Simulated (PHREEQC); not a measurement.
Part of a PHREEQC output (ion-association model, wateq4f.dat) (species under 1e-09 mol/kgw left out):

```
Initial solution 1.

-----------------------------Solution composition------------------------------

	Elements           Molality       Moles

	B                 4.600e-02   4.600e-02
	Cl                3.900e-04   3.900e-04
	F                 2.600e-04   2.600e-04
	Na                6.500e-04   6.500e-04

----------------------------Description of solution----------------------------

                                       pH  =   5.388      Charge balance
                                       pe  =   4.000
                        Activity of water  =   0.999
                 Ionic strength (mol/kgw)  =   6.541e-04
                       Mass of water (kg)  =   1.000e+00
                 Total alkalinity (eq/kg)  =  -9.287e-13
                       Temperature (°C)  =  20.00
                  Electrical balance (eq)  =   4.747e-15
 Percent error, 100*(Cat-|An|)/(Cat+|An|)  =   0.00
                               Iterations  =   6
                                  Total H  = 1.111504e+02
                                  Total O  = 5.564422e+01

----------------------------Distribution of species----------------------------

                                               Log       Log       Log    mole V
   Species          Molality    Activity  Molality  Activity     Gamma  cm³/mol

   H+              4.208e-06   4.093e-06    -5.376    -5.388    -0.012      0.00
   OH-             1.706e-09   1.657e-09    -8.768    -8.781    -0.013     (0)
   H2O             5.551e+01   9.992e-01     1.744    -0.000     0.000     18.05
B             4.600e-02
   H3BO3           4.599e-02   4.600e-02    -1.337    -1.337     0.000     (0)
   H2BO3-          6.068e-06   5.893e-06    -5.217    -5.230    -0.013     (0)
   BF(OH)3-        4.397e-06   4.270e-06    -5.357    -5.370    -0.013     (0)
   BF2(OH)2-       4.778e-07   4.641e-07    -6.321    -6.333    -0.013     (0)
Cl            3.900e-04
   Cl-             3.900e-04   3.789e-04    -3.409    -3.421    -0.013     (0)
F             2.600e-04
   F-              2.532e-04   2.460e-04    -3.597    -3.609    -0.013     (0)
   BF(OH)3-        4.397e-06   4.270e-06    -5.357    -5.370    -0.013     (0)
   HF              1.381e-06   1.381e-06    -5.860    -5.860     0.000     (0)
   BF2(OH)2-       4.778e-07   4.641e-07    -6.321    -6.333    -0.013     (0)
   NaF             8.937e-08   8.938e-08    -7.049    -7.049     0.000     (0)
   HF2-            1.287e-09   1.250e-09    -8.891    -8.903    -0.013     (0)
Na            6.500e-04
   Na+             6.499e-04   6.315e-04    -3.187    -3.200    -0.012     (0)
   NaF             8.937e-08   8.938e-08    -7.049    -7.049     0.000     (0)

------------------------------Saturation indices-------------------------------

  Phase               SI** log IAP   log K(293 K,   1 atm)

  H2(g)           -18.78    -21.90   -3.13  H2
  H2O(g)           -1.64     -0.00    1.64  H2O
  Halite           -8.19     -6.62    1.57  NaCl
  O2(g)           -47.36    -50.21   -2.85  O2

**For a gas, SI = log10(fugacity). Fugacity = pressure * phi / 1 atm.
  For ideal gases, phi = 1.
```

Problem. What share of the F does its main species hold, and what mean charge does dissolved F carry?

Solution. F- holds 97 % of the F; over all its species the charge per F is -0.99.

This is a speciation only: nothing precipitates in the calculation. Real BF4- forms and hydrolyses slowly; the run takes it at equilibrium. Rows of some solids may be left out of the saturation table. The pe isn't typed and stays at its default of 4, so the indices of metals, sulfur and redox gases mean little.
